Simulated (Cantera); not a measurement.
Charge: 1 mol SiC, a varied amount of N2O, 310 mol N2, held at 13300 Pa.

Method: chemical equilibrium by Gibbs-energy minimisation in Cantera with the NASA 1993 tables (ideal gas, pure condensed phases). Candidate condensed phases: C, Si, SiC, SiO2, Si2N2O, Si3N4; 34 gas species. Mutual solubility and eutectic melting of coexisting phases are not modelled. The numbers say what is thermodynamically allowed, not how fast it happens.

Stable condensed phases, one row left out:

```
T in K \ n(N2O) in mol
         0.36 0.42 0.48 0.56 0.65 0.75 0.87    1  1.2  1.4  1.6
   2000     A    A    A    A    A    A    A    A    A    A    A
   1975     A    A    A    A    A    A    A    A    A    A    A
   1950     A    A    A    A    A    A    A    A    A    A    A
   1925     A    A    A    A    A    A    A    A    A    A    A
   1900     A    A    A    A    A    A    A    A    A    A    A
   1875     B    B    B    B    B    B    B    B    B    B    B
   1850     B    B    B    B    B    B    B    B    B    B    C
   1825     B    B    B    B    B    B    B    B    B    C    D
   1775     B    B    B    B    B    B    B    B    D    D    E
   1750     B    B    B    B    B    B    B    B    F    F    E
   1725     B    B    B    B    B    B    F    F    G    G    E
   1700     B    B    B    B    B    F    F    F    G    G    E
   1675     B    B    B    B    F    F    G    G    G    G    E
```

A: SiC; B: SiC + Si3N4; C: Si3N4; D: Si2N2O + Si3N4; E: Si2N2O; F: SiC + Si2N2O + Si3N4; G: SiC + Si2N2O.

**Question.** Give the row for 1800 K.

**Answer.** 0.36: SiC + Si3N4; 0.42: SiC + Si3N4; 0.48: SiC + Si3N4; 0.56: SiC + Si3N4; 0.65: SiC + Si3N4; 0.75: SiC + Si3N4; 0.87: SiC + Si3N4; 1: SiC + Si3N4; 1.2: SiC + Si3N4; 1.4: Si2N2O + Si3N4; 1.6: Si2N2O + Si3N4.
